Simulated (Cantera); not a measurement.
Feed: 1 mol acetone, 34 mol H₂, held at 650 °C and 1.00 bar.

Method: chemical equilibrium by Gibbs-energy minimisation in Cantera with the NASA 1993 tables (ideal gas, pure condensed phases). Candidate condensed phases: C, C₆H₆, C₇H₈, C₈H₁₈, H₂O; 110 gas species. The feed counts by its element totals alone. The numbers say what is thermodynamically allowed, not how fast it happens.

Base state: H₂ 0.891, CH₄ 0.0799, H₂O 0.0215, CO 0.00679, CO₂ 0.000335 (mole fractions); condensed: gas only.

Q: What changes in the equilibrium state with this change: acetone replaced by C₆H₆?

A: 
```
species             before  after
----------------  --------  -----
H₂                   0.891  0.837
CH₄                 0.0799  0.163
H₂O                 0.0215      0
CO                 0.00679      0
CO₂               0.000335      0
C(graphite), mol         0  0.821
```

Q: What changes in the equilibrium state with this change: temperature from 650 °C to 1677 °C?

A: 
```
species             before     after
----------------  --------  --------
H₂                   0.891     0.972
CO                 0.00679    0.0263
H                    <1e-9   0.00113
CH₄                 0.0799  0.000459
H₂O                 0.0215   3.68e-6
C₂H₂ (acetylene)     <1e-9  0.000531
CO₂               0.000335   2.26e-8
C(graphite), mol         0      1.94
```
